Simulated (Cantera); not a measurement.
A closed system holds: 1 mol CHF3, 0.13 mol CH4, 15 mol H2, held at 0.130 bar.

Method: chemical equilibrium by Gibbs-energy minimisation in Cantera with the NASA 1993 tables (ideal gas, pure condensed phases). Candidate condensed phases: C, C6H6, C7H8, C8H18; 95 gas species. Equilibrium is a limit: real reactors are often held back by kinetics, nucleation or transport. All values below are at 2225 °C.

Base state: H2 0.763, HF 0.169, H 0.0604, C2H2 (acetylene) 0.00818, C2H 4.63e-5, C4H2 3.62e-5, F 2.77e-5, CH3 1.62e-5 (mole fractions); condensed: C(graphite).

**Question.** What changes in the equilibrium state with this change: pressure from 0.130 bar to 1.00 bar?

**Answer.** 
| species | before | after |
|---|---|---|
| H2 | 0.763 | 0.797 |
| HF | 0.169 | 0.172 |
| H | 0.0604 | 0.0222 |
| CH4 | 1.14e-5 | 9.56e-5 |
| CH3 | 1.62e-5 | 4.80e-5 |
| F | 2.77e-5 | 9.97e-6 |
| C2H | 4.63e-5 | 1.71e-5 |
| C(graphite), mol | 0.833 | 0.825 |

**Question.** What changes in the equilibrium state with this change: pressure from 0.130 bar to 0.00140 bar?

**Answer.** 
| species | before | after |
|---|---|---|
| H | 0.0604 | 0.434 |
| H2 | 0.763 | 0.425 |
| HF | 0.169 | 0.136 |
| CH4 | 1.14e-5 | 3.80e-8 |
| C | 1.25e-6 | 0.000116 |
| C3 | 3.71e-6 | 0.000344 |
| C2 | 3.41e-7 | 3.17e-5 |
| CH3 | 1.62e-5 | 6.99e-7 |
| C(graphite), mol | 0.833 | 0.885 |
